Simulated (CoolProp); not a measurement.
The fluid at 248.33 K and 7.42 MPa flows at 0.063 m/s in a round tube of 25 mm bore and 15 µm roughness, fully developed (64/Re and Nu = 3.66 if laminar; Colebrook and Gnielinski if turbulent). The same conditions are run with several fluids, on thermodynamics alone (safety and materials aside).

Model: reference Helmholtz-energy equation of state of each fluid (R125: Lemmon 2005; sulfur hexafluoride: Guder 2009; n-octane: Beckmüller 2019; R1234ze(E): Thol 2016), in CoolProp.

```tsv
fluid	Reynolds number	Darcy friction factor	pressure drop (Pa/m)	heat-transfer coefficient (W/(m² K))	mass flow (kg/h)
R125	7070	0.0347	4.01	163	162
sulfur hexafluoride	8690	0.0329	4.61	165	196
n-octane	999	0.0641	3.78	21.1	82.7
R1234ze(E)	5320	0.0374	3.94	147	148
```

Transport values come from each fluid's own correlations; those of R1234ze(E) are estimates that may be off by 10 % or more.
